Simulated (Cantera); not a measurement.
## Thermodynamics of fluorocarbon and chlorocarbon gases, feed C₂F₆ + F₂

Feed: 1 mol C₂F₆, 0.011 mol F₂, at 1798 K.

Cantera equilibrium calculation (NASA polynomials, part measured and part estimated; ideal gas, pure solids and liquids). Candidate condensed phases: C; 13 gas species. The feed counts by its element totals alone. Gases not in the tables: C₂F₆ and larger saturated fluorocarbons. Equilibrium is a limit: real reactors are often held back by kinetics, nucleation or transport.

```csv
P (Pa),x CF₄,x F,x CF₂,x CF₃,x CF,x C₂F₄,x C₂F₂,n C(graphite)
1,0.224,0.513,0.258,0.00367,0.000781,2.06e-7,5.05e-7,0.488
4.20,0.572,0.221,0.201,0.00518,0.000337,5.27e-7,3.94e-7,0.398
18,0.800,0.0808,0.115,0.00463,0.000123,7.37e-7,2.25e-7,0.429
75,0.908,0.0286,0.0600,0.00356,4.35e-5,8.36e-7,1.17e-7,0.457
320,0.958,0.00976,0.0298,0.00258,1.48e-5,8.82e-7,5.84e-8,0.474
1300,0.980,0.00343,0.0150,0.00185,5.22e-6,9.03e-7,2.93e-8,0.484
5600,0.990,0.00115,0.00725,0.00129,1.75e-6,9.12e-7,1.42e-8,0.489
24000,0.995,0.000387,0.00351,0.000903,5.88e-7,9.17e-7,6.88e-9,0.492
100000,0.998,0.000133,0.00172,0.000633,2.02e-7,9.19e-7,3.37e-9,0.493
```
x: gas mole fraction; n: condensed amount in mol.

From 1.00e-5 bar to 1.00 bar the condensed part is C(graphite). The main C-bearing gas is CF₂ at 1.00e-5 bar and CF₄ at 1.00 bar. The share of C in condensed phases is highest at 1.00 bar (24.7 %) and lowest at 4.20e-5 bar (19.9 %).
